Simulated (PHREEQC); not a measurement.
Dissolve 0.064 mol/kgw CuCl2, 3.5e-05 mol/kgw HNO3 and 0.00044 mol/kgw H3BO3 at 30 °C. Closed to the air; pH follows from the charge balance.

Computed with PHREEQC (ion-association model, wateq4f.dat).

**Question.** Give the saturation index SI = log(IAP/K) of Atacamite (Cu2(OH)3Cl), Tenorite (CuO), before anything precipitates. Which could form?

**Answer.** Atacamite +0.96; Tenorite -0.76. Supersaturated: Atacamite. (pH 4.20.)

A positive SI says that a solid can form, not how fast.
